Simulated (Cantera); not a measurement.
What does this Cantera script print?

```python
import numpy as np
import cantera as ct

gas = ct.Solution("gri30.yaml")
gas.TPX = 475, 10000, {'C2H6': 1, 'O2': 5.15, 'N2': 19.4}
flame = ct.FreeFlame(gas, width=0.2)
flame.set_refine_criteria(ratio=3, slope=0.08, curve=0.16)
flame.transport_model = "mixture-averaged"
flame.solve(loglevel=0, auto=True)
z, T = flame.grid, flame.T
thick = (T[-1] - T[0]) / np.gradient(T, z).max()
show = ['C2H6', 'O2', 'CO', 'H2O', 'C2H4', 'CO2']
print(f"laminar burning velocity  {flame.velocity[0] * 100:.3f} cm/s")
print(f"burnt temperature         {T[-1]:.1f} K")
print(f"thermal thickness         {thick * 1e3:.4f} mm")
print(f"grid points               {len(z)}")
z0 = z[flame.heat_release_rate.argmax()]
print(f"{'z/mm':>9s}{'T/K':>9s}{'u/(m/s)':>9s}" + "".join(f"{s:>11s}" for s in show))
rows = []
for k in (-3, -2, -1.5, -1, -0.5, -0.25, 0, 0.25, 0.5, 1, 2, 4, 8):
    zz = z0 + k * thick
    rows.append([k * thick, np.interp(zz, z, T), np.interp(zz, z, flame.velocity),
                 *(np.interp(zz, z, flame.X[gas.species_index(s)]) for s in show)])
    print(f"{rows[-1][0] * 1e3:9.3f}{rows[-1][1]:9.1f}{rows[-1][2]:9.3f}" + "".join(f"{x:11.3e}" for x in rows[-1][3:]))
```

It prints:

```
laminar burning velocity  87.908 cm/s
burnt temperature         1964.6 K
thermal thickness         3.0485 mm
grid points               145
     z/mm      T/K  u/(m/s)       C2H6         O2         CO        H2O       C2H4        CO2
   -9.146    475.1    0.880  3.912e-02  2.015e-01  2.277e-06  2.091e-05  1.184e-07  1.180e-07
   -6.097    476.6    0.884  3.907e-02  2.011e-01  4.084e-05  2.759e-04  3.194e-06  3.359e-06
   -4.573    481.4    0.894  3.898e-02  2.005e-01  1.683e-04  9.845e-04  1.587e-05  1.714e-05
   -3.049    522.0    0.973  3.824e-02  1.970e-01  1.357e-03  5.832e-03  1.893e-04  2.231e-04
   -1.524    811.8    1.538  2.931e-02  1.724e-01  1.160e-02  3.308e-02  1.826e-03  3.234e-03
   -0.762   1145.3    2.202  1.488e-02  1.417e-01  2.609e-02  6.090e-02  2.956e-03  9.038e-03
    0.000   1474.2    2.871  1.696e-03  1.058e-01  4.165e-02  8.797e-02  1.674e-03  1.921e-02
    0.762   1590.7    3.105  1.555e-05  8.515e-02  4.067e-02  9.944e-02  1.285e-04  3.064e-02
    1.524   1615.2    3.146  4.254e-08  7.698e-02  3.284e-02  1.017e-01  3.360e-06  4.006e-02
    3.049   1642.4    3.184  6.907e-13  7.116e-02  2.206e-02  1.007e-01  2.067e-09  5.195e-02
    6.097   1678.0    3.239  2.374e-19  6.796e-02  1.441e-02  9.979e-02  3.433e-14  6.039e-02
   12.194   1724.3    3.316  1.372e-26  6.654e-02  1.156e-02  1.014e-01  2.222e-20  6.362e-02
   24.388   1782.8    3.416  3.802e-31  6.553e-02  9.804e-03  1.044e-01  3.588e-29  6.568e-02
```

Model: GRI-Mech 3.0 (53 species, 325 reactions), integrated in Cantera. Burning velocities carry a grid error of a few per cent, more on coarse grids.
